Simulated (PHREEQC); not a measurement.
PHREEQC input (ion-association model, wateq4f.dat):

```
SOLUTION 1
  temp 20
  units mol/kgw
  pH 7 charge
  K 0.06954
  B 0.00036
  C(4) 0.00027
END
```

Output:

```
Initial solution 1.

-----------------------------Solution composition------------------------------

	Elements           Molality       Moles

	B                 3.600e-04   3.600e-04
	C(4)              2.700e-04   2.700e-04
	K                 6.954e-02   6.954e-02

----------------------------Description of solution----------------------------

                                       pH  =  12.903      Charge balance
                                       pe  =   4.000
                        Activity of water  =   0.998
                 Ionic strength (mol/kgw)  =   6.981e-02
                       Mass of water (kg)  =   1.000e+00
                 Total alkalinity (eq/kg)  =   6.954e-02
                       Total CO2 (mol/kg)  =   2.700e-04
                       Temperature (°C)  =  20.00
                  Electrical balance (eq)  =  -1.570e-14
 Percent error, 100*(Cat-|An|)/(Cat+|An|)  =  -0.00
                               Iterations  =  10
                                  Total H  = 1.110818e+02
                                  Total O  = 5.557675e+01

----------------------------Distribution of species----------------------------

                                               Log       Log       Log    mole V
   Species          Molality    Activity  Molality  Activity     Gamma  cm³/mol

   OH-             6.864e-02   5.420e-02    -1.163    -1.266    -0.103     (0)
   H+              1.485e-13   1.250e-13   -12.828   -12.903    -0.075      0.00
   H2O             5.551e+01   9.976e-01     1.744    -0.001     0.000     18.05
B             3.600e-04
   H2BO3-          3.599e-04   2.795e-04    -3.444    -3.554    -0.110     (0)
   H3BO3           6.553e-08   6.659e-08    -7.184    -7.177     0.007     (0)
C(4)          2.700e-04
   CO3-2           2.696e-04   1.165e-04    -3.569    -3.934    -0.364     (0)
   HCO3-           4.264e-07   3.458e-07    -6.370    -6.461    -0.091     (0)
   CO2             1.027e-13   1.043e-13   -12.989   -12.982     0.007     (0)
H(0)          2.289e-37
   H2              1.144e-37   1.163e-37   -36.941   -36.934     0.007     (0)
K             6.954e-02
   K+              6.954e-02   5.505e-02    -1.158    -1.259    -0.102     (0)
O(0)          1.380e-20
   O2              6.899e-21   7.011e-21   -20.161   -20.154     0.007     (0)

------------------------------Saturation indices-------------------------------

  Phase               SI** log IAP   log K(293 K,   1 atm)

  CO2(g)          -11.57    -12.98   -1.41  CO2
  H2(g)           -33.81    -36.93   -3.13  H2
  H2O(g)           -1.64     -0.00    1.64  H2O
  O2(g)           -17.30    -20.15   -2.85  O2

**For a gas, SI = log10(fugacity). Fugacity = pressure * phi / 1 atm.
  For ideal gases, phi = 1.
```

Precipitation was switched off in this run. Rows of some solids may be left out of the saturation table. The pe isn't typed and stays at its default of 4, so the indices of metals, sulfur and redox gases mean little.
